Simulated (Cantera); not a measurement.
An isothermal, constant-pressure homogeneous reactor starts with CH3OH : O2 : N2 = 0.0083 : 0.02 : 1 (molar parts), at 1350 K and 13.0 bar.

Model: GRI-Mech 3.0 (53 species, 325 reactions), integrated in Cantera. GRI-Mech 3.0 was tuned for natural gas; its chemistry of methanol as a main component is partial and can be far from experiment. The pressure lies above the range GRI-Mech 3.0 was tuned for (to about 10 atm).

One state of this run: x CH3OH = <1e-12; x O2 = 0.00837; x H2O = 0.0160; x H2O2 = 1.31e-7; x CH2O = 4.00e-12; x HCO = 9.14e-11. x: mole fraction; the columns are a selection and need not sum to one.

Q: Which value of t (s) does it belong to?
A) 0.000318
B) 5.04e-5
C) 0.00201
D) 8.00e-6

A: C, 0.00201
